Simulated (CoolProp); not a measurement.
CHF3 (R23) at 245.81 K and 4.28 MPa flows at 7.5 m/s in a round tube of 10 mm bore and 0.25 µm roughness, fully developed (64/Re and Nu = 3.66 if laminar; Colebrook and Gnielinski if turbulent). Each further row changes one setting.

Values from CoolProp's reference Helmholtz-energy equation of state, Penoncello 2003.

```json
[
 {"case": "as stated", "Reynolds number": "622000", "Darcy friction factor": "0.0131", "pressure drop (Pa/m)": "45100", "heat-transfer coefficient (W/(m² K))": "15800", "mass flow (kg/h)": "2600"},
 {"case": "velocity 15 m/s", "Reynolds number": "1240000", "Darcy friction factor": "0.0118", "pressure drop (Pa/m)": "163000", "heat-transfer coefficient (W/(m² K))": "29100", "mass flow (kg/h)": "5210"},
 {"case": "diameter 20 mm", "Reynolds number": "1240000", "Darcy friction factor": "0.0115", "pressure drop (Pa/m)": "19900", "heat-transfer coefficient (W/(m² K))": "14200", "mass flow (kg/h)": "10400"}
]
```

Viscosity comes from a separate model (Shan 2000). Thermal conductivity comes from a separate model (Shan 2000).
